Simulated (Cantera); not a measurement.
Input: 1 mol Ti(NMe₂)₄, a varied amount of H₂O, 62 mol H₂, held at 1200 K and 610 Pa.

Method: chemical equilibrium by Gibbs-energy minimisation in Cantera with the NASA 1993 tables (ideal gas, pure condensed phases). Candidate condensed phases: C, C₆H₆, C₇H₈, C₈H₁₈, H₂O, Ti, TiC, TiN, TiO, TiO₂, Ti₂O₃, Ti₃O₅, Ti₄O₇; 139 gas species. The feed counts by its element totals alone. Mutual solubility and eutectic melting of coexisting phases are not modelled. TiN: taken at fixed stoichiometry. Condensed phases not in the tables: Magnéli phases beyond Ti₄O₇. Rates play no part.

x: gas mole fraction; n: condensed amount in mol.

| n(H₂O) (mol) | x H₂ | x H₂O | x CO | x N₂ | x CO₂ | n C(graphite) | n TiN(s) | n TiO₂(rutile) | n Ti₄O₇(s) |
|---|---|---|---|---|---|---|---|---|---|
| 1.2 | 0.965 | 2.35e-6 | 0.0154 | 0.0193 | (withheld) | 6.79 | 1.00 | 0 | 0 |
| 5.8 | 0.916 | 9.66e-6 | 0.0666 | 0.0172 | (withheld) | 2.19 | 1.00 | 0 | 0 |
| 10 | 0.893 | 0.000949 | 0.0850 | 0.0213 | (withheld) | 0 | 0 | 0.619 | 0.0953 |
| 15 | 0.852 | 0.0474 | 0.0777 | 0.0202 | (withheld) | 0 | 0 | 1.00 | 0 |
| 20 | 0.813 | 0.0904 | 0.0712 | 0.0192 | (withheld) | 0 | 0 | 1.00 | 0 |
| 24 | 0.785 | 0.122 | 0.0665 | 0.0185 | (withheld) | 0 | 0 | 1.00 | 0 |
| 29 | 0.753 | 0.159 | 0.0614 | 0.0177 | (withheld) | 0 | 0 | 1.00 | 0 |

**Question.** Some entries are withheld; supply them.

**Answer.** 
- 1.2, x CO₂: 2.74e-8
- 5.8, x CO₂: 5.11e-7
- 10, x CO₂: 6.58e-5
- 15, x CO₂: 0.00315
- 20, x CO₂: 0.00576
- 24, x CO₂: 0.00753
- 29, x CO₂: 0.00942
